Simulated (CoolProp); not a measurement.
The fluid at 291.67 K and 0.699 MPa is throttled through a valve to 0.0587 MPa with no heat exchange. The same conditions are run with several fluids, on thermodynamics alone (safety and materials aside).

The numbers come from the reference Helmholtz-energy equation of state of each fluid (isopentane: Lemmon 2006; n-pentane: Thol 2019; dodecamethylpentasiloxane (MD3M): Thol 2019; R113: Marx 1992; cyclohexane: Zhou 2014) in CoolProp.

| fluid | temperature change (K) | final phase | final density (kg/m³) |
|---|---|---|---|
| isopentane | -5.6 | two-phase, vapour fraction 0.037 | 46.5 |
| n-pentane | +0.2 | liquid | 627 |
| dodecamethylpentasiloxane (MD3M) | +0.3 | liquid | 876 |
| R113 | +0.3 | liquid | 1580 |
| cyclohexane | +0.3 | liquid | 780 |
